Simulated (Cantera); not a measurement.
A perfectly stirred reactor is fed with C2H6 : O2 : N2 = 1 : 3.5 : 13.2 (molar parts), at 1.00 bar; it is adiabatic with a 350 K inlet, and is followed from long to short residence time, starting on the burning branch (τ in s: 0.099, 0.047, 0.022, 0.011, 0.005, 0.0024, 0.0011, 0.00053, 0.00025, 0.00012, 5.7e-05).

Detailed kinetics in Cantera: GRI-Mech 3.0 (53 species, 325 reactions).

x: mole fraction; the columns are a selection and need not sum to one.

```csv
τ (s),T (K),x C2H6,x O2,x HCO,x CH3,x CO
0.099,2261,2.04e-7,0.00770,2.90e-8,…,0.0145
0.047,2244,4.23e-7,0.00872,5.82e-8,…,0.0160
0.022,2218,8.78e-7,0.0102,1.19e-7,…,0.0181
0.011,2186,1.68e-6,0.0118,2.31e-7,…,0.0205
0.0050,2142,3.43e-6,0.0139,4.98e-7,…,0.0236
0.0024,2096,6.59e-6,0.0160,1.02e-6,…,0.0266
0.0011,2043,1.32e-5,0.0184,2.20e-6,…,0.0299
0.00053,1990,2.60e-5,0.0210,4.51e-6,…,0.0332
0.00025,1934,5.51e-5,0.0242,9.54e-6,…,0.0375
0.00012,1869,0.000132,0.0296,2.05e-5,…,0.0446
5.7e-5,350,0.0565,0.198,<1e-12,<1e-12,<1e-12
```

### Question
Fill in the missing entries.

### Answer

- 0.099, x CH3: 1.28e-6
- 0.047, x CH3: 2.16e-6
- 0.022, x CH3: 3.47e-6
- 0.011, x CH3: 5.28e-6
- 0.0050, x CH3: 8.79e-6
- 0.0024, x CH3: 1.48e-5
- 0.0011, x CH3: 2.73e-5
- 0.00053, x CH3: 5.03e-5
- 0.00025, x CH3: 0.000101
- 0.00012, x CH3: 0.000225
